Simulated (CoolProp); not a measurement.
A single-stage vapour-compression cycle with the fluid: evaporating at 259.15 K (dew point), condensing at 299.15 K (bubble point), superheat 2 K, subcooling 2 K, compressor efficiency 0.8, no pressure losses. The same conditions are run with several fluids, on thermodynamics alone (safety and materials aside).

Model: reference Helmholtz-energy equation of state of each fluid (hydrogen chloride: Thol 2018; chlorine: Thol 2021; isobutane: Bücker 2006; ammonia: Gao 2020; isopentane: Lemmon 2006; R1234ze(E): Thol 2016), in CoolProp.

| fluid | cooling COP | pressure ratio | discharge temperature (K) | refrigerating effect (kJ/kg) | volumetric capacity (kJ/m³) |
|---|---|---|---|---|---|
| hydrogen chloride | 3.79 | 2.75 | 358.1 | 265 | 9690 |
| chlorine | 4.45 | 3.52 | 377.2 | 239 | 1850 |
| isobutane | 4.43 | 3.89 | 306.4 | 282 | 727 |
| ammonia | 4.42 | 4.20 | 383.4 | 1140 | 2310 |
| isopentane | 4.53 | 5.24 | 304.5 | 294 | 179 |
| R1234ze(E) | 4.34 | 4.10 | 307.2 | 144 | 992 |
